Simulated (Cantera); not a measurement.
Mixture: C₂H₄ : O₂ : N₂ = 1 : 6 : 22.6 (molar parts), at 0.730 bar, adiabatic and at constant pressure. Ignition delay is the time to a rise of 400 K.

Detailed kinetics in Cantera: GRI-Mech 3.0 (53 species, 325 reactions). GRI-Mech 3.0 was tuned for natural gas; its chemistry of ethylene as a main component is partial and can be far from experiment.

**Question.** Predict: delay at 1175 K; delay at 1225 K; delay at 1275 K; delay at 1325 K; delay at 1375 K; delay at 1425 K; apparent activation energy between 1325 and 1425 K.

**Answer.** 
- delay at 1175 K: 0.555 ms
- delay at 1225 K: 0.292 ms
- delay at 1275 K: 0.188 ms
- delay at 1325 K: 0.133 ms
- delay at 1375 K: 0.100 ms
- delay at 1425 K: 78.5 µs
- apparent activation energy between 1325 and 1425 K: 83 kJ/mol
